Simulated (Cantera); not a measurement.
What does this Cantera script print?

```python
import numpy as np
import cantera as ct

gas = ct.Solution("gri30.yaml")
gas.TPX = 550, 101325, {'C2H6': 1, 'O2': 4.49, 'N2': 16.9}
flame = ct.FreeFlame(gas, width=0.04)
flame.set_refine_criteria(ratio=3, slope=0.08, curve=0.16)
flame.transport_model = "mixture-averaged"
flame.solve(loglevel=0, auto=True)
z, T = flame.grid, flame.T
thick = (T[-1] - T[0]) / np.gradient(T, z).max()
show = ['C2H6', 'O2', 'C2H4', 'CH2', 'H', 'CO']
print(f"laminar burning velocity  {flame.velocity[0] * 100:.3f} cm/s")
print(f"burnt temperature         {T[-1]:.1f} K")
print(f"thermal thickness         {thick * 1e3:.4f} mm")
print(f"grid points               {len(z)}")
z0 = z[flame.heat_release_rate.argmax()]
print(f"{'z/mm':>9s}{'T/K':>9s}{'u/(m/s)':>9s}" + "".join(f"{s:>11s}" for s in show))
rows = []
for k in (-3, -2, -1.5, -1, -0.5, -0.25, 0, 0.25, 0.5, 1, 2, 4, 8):
    zz = z0 + k * thick
    rows.append([k * thick, np.interp(zz, z, T), np.interp(zz, z, flame.velocity),
                 *(np.interp(zz, z, flame.X[gas.species_index(s)]) for s in show)])
    print(f"{rows[-1][0] * 1e3:9.3f}{rows[-1][1]:9.1f}{rows[-1][2]:9.3f}" + "".join(f"{x:11.3e}" for x in rows[-1][3:]))
```

Result:

```
laminar burning velocity  94.932 cm/s
burnt temperature         2185.1 K
thermal thickness         0.3410 mm
grid points               141
     z/mm      T/K  u/(m/s)       C2H6         O2       C2H4        CH2          H         CO
   -1.023    550.2    0.950  4.463e-02  2.004e-01  4.821e-07  1.336e-22  1.549e-15  6.525e-06
   -0.682    552.5    0.955  4.456e-02  2.000e-01  6.713e-06  1.226e-19  3.715e-13  6.842e-05
   -0.512    560.3    0.971  4.440e-02  1.990e-01  3.559e-05  4.154e-17  4.045e-11  2.970e-04
   -0.341    605.4    1.054  4.344e-02  1.947e-01  2.713e-04  2.440e-13  2.099e-08  1.701e-03
   -0.171    903.6    1.600  3.292e-02  1.671e-01  2.617e-03  3.655e-08  1.673e-05  1.249e-02
   -0.085   1262.4    2.272  1.592e-02  1.323e-01  4.478e-03  3.370e-06  2.441e-04  2.794e-02
    0.000   1627.7    2.969  1.423e-03  9.134e-02  2.273e-03  3.545e-05  1.943e-03  4.483e-02
    0.085   1776.1    3.242  6.315e-06  6.772e-02  1.264e-04  8.335e-06  4.114e-03  4.301e-02
    0.171   1826.1    3.320  6.894e-09  5.887e-02  2.314e-06  4.281e-07  5.021e-03  3.368e-02
    0.341   1890.8    3.415  1.260e-13  5.285e-02  1.615e-09  1.500e-09  4.929e-03  2.247e-02
    0.682   1971.1    3.539  3.081e-20  4.906e-02  1.057e-14  1.420e-13  3.554e-03  1.504e-02
    1.364   2052.7    3.667  2.287e-28  4.652e-02  1.748e-22  1.195e-17  1.866e-03  1.070e-02
    2.728   2119.0    3.769  1.606e-30  4.457e-02  1.663e-28  1.348e-18  7.925e-04  6.853e-03
```

Computed with Cantera and GRI-Mech 3.0 (53 species, 325 reactions). Burning velocities carry a grid error of a few per cent, more on coarse grids.
